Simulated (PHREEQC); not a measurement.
Dissolve 0.0062 mol FeSO4, 0.01 mol MgSO4, 0.00097 mol NaH2PO4 and 0.22 mol Na2SO4 per kg of water at 20 °C. Closed to the air; pH follows from the charge balance.

Model: ion-association model, phreeqc.dat, run in PHREEQC.

Problem. Give the saturation index SI = log(IAP/K) of Melanterite (FeSO4:7H2O), Vivianite (Fe3(PO4)2:8H2O), before anything precipitates. Which could form?

Solution. Melanterite -2.41; Vivianite +1.26. Supersaturated: Vivianite. (pH 5.17.)
